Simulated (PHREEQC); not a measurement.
0.28 mol of Quartz (SiO2) reacts with 1 kg of water at 80 °C by the database's rate law, with 99 m² per mol, salt factor 1. Oxygen alone is held at its pressure in air (log pO2 = -0.68). CO2 from the air is kept out. Precipitation was switched off in this run.

The numbers come from PHREEQC with the ion-association model, phreeqc.dat.

```
time (s)    pH  dissolved Si (mol/kgw)  SI of Quartz
--------  ----  ----------------------  ------------
6000      6.29                 9.63e-7         -2.72
9510      6.29                 1.53e-6         -2.52
15100     6.29                 2.42e-6         -2.32
23900     6.29                 3.83e-6         -2.12
37900     6.29                 6.05e-6         -1.92
60000     6.29                 9.55e-6         -1.72
95100     6.29                 1.51e-5         -1.53
151000    6.28                 2.37e-5         -1.33
239000    6.28                 3.70e-5         -1.14
379000    6.27                 5.74e-5         -0.95
600000       …                 8.78e-5         -0.76
951000       …                0.000132         -0.58
1510000   6.22                0.000193         -0.42
2390000   6.19                0.000269         -0.27
3790000      …                0.000354         -0.15
6000000   6.15                0.000430         -0.07
```

Problem. Some entries are withheld; supply them.

Solution. 
- 600000, pH: 6.25
- 951000, pH: 6.24
- 3790000, pH: 6.17

Species that the database lacks are ignored. At this temperature some constants are extrapolated from 25 °C, and those without enthalpy data are left unchanged.
